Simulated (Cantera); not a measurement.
Input: 1 mol Cu2O, 4.1 mol CO, 2.3 mol N2, 2.8 mol C, equilibrated at 7200 Pa.

Method: chemical equilibrium by Gibbs-energy minimisation in Cantera with the NASA 1993 tables (ideal gas, pure condensed phases). Candidate condensed phases: C, Cu, CuO, Cu2O; 27 gas species. Equilibrium is a limit: real reactors are often held back by kinetics, nucleation or transport.

x: gas mole fraction; n: condensed amount in mol.

```tsv
T (K)	x CO	x N2	x Cu	x CO2	x Cu2	x C2N2	n C(graphite)	n Cu(s)	n Cu(l)
1073	0.683	0.312	3.31e-9	0.00473	<1e-12	<1e-12	1.83	2.00	0
1173	0.688	0.311	7.93e-8	0.000951	1.64e-12	<1e-12	1.81	2.00	0
1273	0.689	0.311	1.14e-6	0.000246	7.18e-11	[?]	1.80	2.00	0
1373	0.689	0.311	1.10e-5	7.77e-5	1.74e-9	[?]	1.80	0	2.00
1473	0.689	0.311	7.19e-5	2.89e-5	2.36e-8	[?]	1.80	0	2.00
1573	0.689	0.311	0.000368	1.23e-5	2.26e-7	[?]	1.80	0	2.00
1673	0.688	0.310	0.00154	5.80e-6	1.63e-6	[?]	1.80	0	1.99
1773	0.685	0.309	0.00548	2.98e-6	9.33e-6	[?]	1.80	0	1.96
```

Task: Some entries are withheld; supply them.

Result: 
- 1273, x C2N2: 1.23e-11
- 1373, x C2N2: 1.06e-10
- 1473, x C2N2: 6.80e-10
- 1573, x C2N2: 3.44e-9
- 1673, x C2N2: 1.44e-8
- 1773, x C2N2: 5.08e-8
